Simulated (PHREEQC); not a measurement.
Predominance of Mn at 25 °C: total Mn 7e-05 mol/kgw, Cl 0.0078, Br 0.0028, in an inert sodium salt; pH is set by adding NaOH or an inert acid, and the ionic strength runs from 0.042 to 0.18 mol/kgw over the map. No CO2 enters from the air. The second axis is pe, inside the stability field of water, with full redox equilibrium. Solids allowed: Pyrochroite, Pyrolusite, Manganite, Hausmannite, Bixbyite. Others were left out.  Each point names the form that holds most of the Mn.

Equilibrium calculation in PHREEQC: ion-association model, wateq4f.dat.

Problem. Which form predominates at each of these points? (1) pH 13, pe 6.5 (Eh 0.38 V); (2) pH 12, pe -10 (Eh -0.59 V); (3) pH 3, pe 3.5 (Eh 0.21 V); (4) pH 13, pe -1 (Eh -0.06 V); (5) pH 12, pe -8.5 (Eh -0.50 V); (6) pH 13, pe 5 (Eh 0.30 V); (7) pH 10, pe 2 (Eh 0.12 V).

Solution. (1) Pyrolusite (solid); (2) Pyrochroite (solid); (3) Mn+2; (4) Hausmannite (solid); (5) Pyrochroite (solid); (6) Pyrolusite (solid); (7) Hausmannite (solid).

Phases and species missing from the database can't appear, and slow reactions may keep a real system off this map.  Bromine and chlorine redox is not in the database.
